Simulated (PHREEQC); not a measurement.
PHREEQC input (ion-association model, wateq4f.dat):

```
SOLUTION_MASTER_SPECIES
  Tma  Tma+  0  Tma  74.145  # tetramethylammonium, taken as a free cation
SOLUTION_SPECIES
  Tma+ = Tma+
    -log_k 0
    -gamma 4.0 0
SOLUTION 1
  temp 20
  units mol/kgw
  pH 7 charge
  N(-3) 0.083
  Si 0.00036
  Cl 0.051
  Tma 0.051
END
```

Output (species under 1e-12 mol/kgw left out):

```
Initial solution 1.

-----------------------------Solution composition------------------------------

	Elements           Molality       Moles

	Cl                5.100e-02   5.100e-02
	N(-3)             8.300e-02   8.300e-02
	Si                3.600e-04   3.600e-04
	Tma               5.100e-02   5.100e-02

----------------------------Description of solution----------------------------

                                       pH  =  11.185      Charge balance
                                       pe  =   4.000
                        Activity of water  =   0.997
                 Ionic strength (mol/kgw)  =   5.263e-02
                       Mass of water (kg)  =   1.000e+00
                 Total alkalinity (eq/kg)  =   8.300e-02
                       Temperature (°C)  =  20.00
                  Electrical balance (eq)  =  -4.519e-11
 Percent error, 100*(Cat-|An|)/(Cat+|An|)  =  -0.00
                               Iterations  =   8
                                  Total H  = 1.112654e+02
                                  Total O  = 5.550894e+01

----------------------------Distribution of species----------------------------

                                               Log       Log       Log    mole V
   Species          Molality    Activity  Molality  Activity     Gamma  cm³/mol

   OH-             1.280e-03   1.036e-03    -2.893    -2.985    -0.092     (0)
   H+              7.660e-12   6.532e-12   -11.116   -11.185    -0.069      0.00
   H2O             5.551e+01   9.968e-01     1.744    -0.001     0.000     18.05
Cl            5.100e-02
   Cl-             5.100e-02   4.135e-02    -1.292    -1.384    -0.091     (0)
N(-3)         8.300e-02
   NH3             8.137e-02   8.137e-02    -1.090    -1.090     0.000     (0)
   NH4+            1.630e-03   1.336e-03    -2.788    -2.874    -0.086     (0)
Si            3.600e-04
   H3SiO4-         3.410e-04   2.777e-04    -3.467    -3.556    -0.089     (0)
   H4SiO4          1.455e-05   1.472e-05    -4.837    -4.832     0.005     (0)
   H2SiO4-2        4.422e-06   2.068e-06    -5.354    -5.684    -0.330     (0)
Tma           5.100e-02
   Tma+            5.100e-02   4.153e-02    -1.292    -1.382    -0.089     (0)

------------------------------Saturation indices-------------------------------

  Phase               SI** log IAP   log K(293 K,   1 atm)

  Chalcedony       -1.22     -4.83   -3.61  SiO2
  Cristobalite     -1.17     -4.83   -3.66  SiO2
  H2(g)           -30.37    -33.50   -3.13  H2
  H2O(g)           -1.64     -0.00    1.64  H2O
  NH3(g)           -2.96     -1.09    1.87  NH3
  O2(g)           -24.17    -27.03   -2.85  O2
  Quartz           -0.77     -4.83   -4.06  SiO2
  Silicagel        -1.76     -4.83   -3.07  SiO2
  SiO2(a)          -2.08     -4.83   -2.75  SiO2

**For a gas, SI = log10(fugacity). Fugacity = pressure * phi / 1 atm.
  For ideal gases, phi = 1.
```

Precipitation was switched off in this run. (CH3)4N+ isn't in the database: it is added as a free cation with an ion size of 4 Å. Rows of some solids may be left out of the saturation table. The pe isn't typed and stays at its default of 4, so the indices of metals, sulfur and redox gases mean little.
